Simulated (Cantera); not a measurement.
Predominance diagram of Ti at 952 °C against the partial pressures of O2 and CO (log10, bar). Cantera with NASA thermochemical tables; ideal gases at 1 bar, condensed phases pure. Candidates: Ti(β), TiC(s), TiO(s), TiO2(rutile), Ti2O3(s), Ti3O5(s), Ti4O7(s). Only these pure phases compete in this equilibrium. TiC, TiO: taken at fixed stoichiometry. Not in the tables: Magnéli phases beyond Ti4O7, TiC-TiO solid solutions.

### Question
Which phase is stable at these pairs, and which metal-bearing vapour leads over it? (-28.5, -5.6); (-25.5, -7.4); (-9, -5.6); (-27, -5.6); (-18, -11.1); (-22.5, -2.8); (-13.5, -8.4)

### Answer
```
log p(O2)  log p(CO)         phase  chief vapour  log p (bar)
---------  ---------  ------------  ------------  -----------
-28.5           -5.6        TiC(s)           TiO        -18.2
-25.5           -7.4      Ti2O3(s)           TiO        -16.2
-9              -5.6  TiO2(rutile)          TiO2        -16.8
-27             -5.6        TiC(s)           TiO        -16.7
-18            -11.1  TiO2(rutile)          TiO2        -16.8
-22.5           -2.8      Ti4O7(s)          TiO2        -17.0
-13.5           -8.4  TiO2(rutile)          TiO2        -16.8
```
